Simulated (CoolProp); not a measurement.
A single-stage vapour-compression cycle with the fluid: evaporating at 306.15 K (dew point), condensing at 335.15 K (bubble point), superheat 0 K, subcooling 0 K, compressor efficiency 0.85, no pressure losses. The same conditions are run with several fluids, on thermodynamics alone (safety and materials aside).

Computed with CoolProp (reference Helmholtz-energy equation of state of each fluid (ethanol: Schroeder 2014; R134a: Tillner-Roth 1994; chloromethane (R40): Thol 2014; R124: de Vries 1995; R1234ze(Z): Akasaka 2019; c-C4F8 (RC318): Platzer 1990)). The equations of Platzer and Polt are older, rougher fits.

```json
[
 {"fluid": "ethanol", "cooling COP": "8.38", "pressure ratio": "4.14", "discharge temperature (K)": "371.6", "refrigerating effect (kJ/kg)": "836", "volumetric capacity (kJ/m³)": "188"},
 {"fluid": "R134a", "cooling COP": "7.11", "pressure ratio": "2.10", "discharge temperature (K)": "340.1", "refrigerating effect (kJ/kg)": "125", "volumetric capacity (kJ/m³)": "5140"},
 {"fluid": "chloromethane (R40)", "cooling COP": "7.89", "pressure ratio": "2.06", "discharge temperature (K)": "360.5", "refrigerating effect (kJ/kg)": "314", "volumetric capacity (kJ/m³)": "5160"},
 {"fluid": "R124", "cooling COP": "7.39", "pressure ratio": "2.15", "discharge temperature (K)": "335.1", "refrigerating effect (kJ/kg)": "107", "volumetric capacity (kJ/m³)": "3200"},
 {"fluid": "R1234ze(Z)", "cooling COP": "7.84", "pressure ratio": "2.35", "discharge temperature (K)": "337.3", "refrigerating effect (kJ/kg)": "162", "volumetric capacity (kJ/m³)": "1850"},
 {"fluid": "c-C4F8 (RC318)", "cooling COP": "6.77", "pressure ratio": "2.20", "discharge temperature (K)": "335.1", "refrigerating effect (kJ/kg)": "66.4", "volumetric capacity (kJ/m³)": "2380"}
]
```

The compression ends wet for: R124; c-C4F8 (RC318).
